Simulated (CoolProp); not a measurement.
The fluid at 293.15 K and 2.44 MPa flows at 0.91 m/s in a round tube of 50 mm bore and 1.5 µm roughness, fully developed (64/Re and Nu = 3.66 if laminar; Colebrook and Gnielinski if turbulent). The same conditions are run with several fluids, on thermodynamics alone (safety and materials aside).

The numbers come from the reference Helmholtz-energy equation of state of each fluid (n-dodecane: Lemmon 2004; o-xylene: Zhou 2012; R227EA: Lemmon 2016; n-pentane: Thol 2019; propane: Lemmon 2009) in CoolProp.

### Question
Rank n-dodecane, o-xylene, R227EA, n-pentane, propane by Reynolds number, highest first.

### Answer
R227EA (241000), propane (218000), n-pentane (146000), o-xylene (48500), n-dodecane (22300)

```tsv
fluid	Darcy friction factor	pressure drop (Pa/m)	heat-transfer coefficient (W/(m² K))	mass flow (kg/h)
n-dodecane	0.0253	157	718	4830
o-xylene	0.0211	154	1020	5670
R227EA	0.0154	181	1380	9150
n-pentane	0.0168	87.7	1470	4050
propane	0.0156	65.3	1500	3240
```

Transport values come from each fluid's own correlations; those of R227EA, n-pentane are estimates that may be off by 10 % or more.
